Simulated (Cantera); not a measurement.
Input (Python, Cantera) and output of one run.

```python
import numpy as np
import cantera as ct

gas_names = """
    OH H2O O3
""".split()
cond_names = """
    V(cr) V(L) VO(s) VO(L) V2O4(I) V2O4(II) V2O4(L)
""".split()


# ... load() reads the species with a 1 bar reference pressure and builds the phases ...
species = {s.name: s for s in load("nasa_gas.yaml", gas_names) + load("nasa_condensed.yaml", cond_names)}
# Each term lists the table entries of one substance; the one whose range holds T is used.
reactions = {
    'V + 2 OH(g) = VO + H2O(g)':
        [(-1, ['V(cr)', 'V(L)']), (-2, ['OH']), (1, ['VO(s)', 'VO(L)']), (1, ['H2O'])],
    '6 V + 4 O3(g) = 3 V2O4':
        [(-6, ['V(cr)', 'V(L)']), (-4, ['O3']), (3, ['V2O4(I)', 'V2O4(II)', 'V2O4(L)'])],
}


def pick(names, T):
    return next(species[n] for n in names if species[n].thermo.min_temp <= T <= species[n].thermo.max_temp)


results = []
for label, terms in reactions.items():
    print(label)
    print("     T/K   dH/kJ  dS/(J/K)   dG/kJ   log10 K")
    for T in [300, 1323, 1373, 1423, 1473, 1523, 1573, 1623, 1673]:
        used = [(nu, pick(names, T)) for nu, names in terms]
        dH = sum(nu * s.thermo.h(T) for nu, s in used) / 1e6
        dS = sum(nu * s.thermo.s(T) for nu, s in used) / 1e3
        dG = dH - T * dS / 1e3
        logK = -dG * 1e6 / (ct.gas_constant * T * np.log(10))
        results.append((label, T, dH, dS, dG, logK, [s.name for _, s in used]))
        print(f"{T:8g} {dH:8.1f} {dS:8.1f} {dG:8.1f} {logK:8.2f}")
```

It prints:

```
V + 2 OH(g) = VO + H2O(g)
     T/K   dH/kJ  dS/(J/K)   dG/kJ   log10 K
     300   -752.3   -168.5   -701.7   122.18
    1323   -745.7   -162.4   -530.8    20.96
    1373   -745.0   -161.9   -522.7    19.89
    1423   -744.3   -161.4   -514.7    18.89
    1473   -743.6   -160.9   -506.6    17.96
    1523   -742.9   -160.4   -498.6    17.10
    1573   -742.1   -159.9   -490.6    16.29
    1623   -741.3   -159.4   -482.6    15.53
    1673   -740.5   -158.9   -474.6    14.82
6 V + 4 O3(g) = 3 V2O4
     T/K   dH/kJ  dS/(J/K)   dG/kJ   log10 K
     300  -4848.7   -818.8  -4603.0   801.45
    1323  -4742.8   -628.7  -3911.1   154.41
    1373  -4738.9   -625.8  -3879.7   147.60
    1423  -4735.1   -623.0  -3848.5   141.26
    1473  -4731.4   -620.5  -3817.4   135.37
    1523  -4727.8   -618.1  -3786.4   129.86
    1573  -4724.5   -616.0  -3755.6   124.71
    1623  -4721.3   -614.0  -3724.8   119.88
    1673  -4718.3   -612.1  -3694.2   115.34
```

Standard-state values (1 bar) from the NASA 1993 polynomials, evaluated with Cantera. VO: taken at fixed stoichiometry. Condensed species are held in their standard states even where they would react or evaporate.
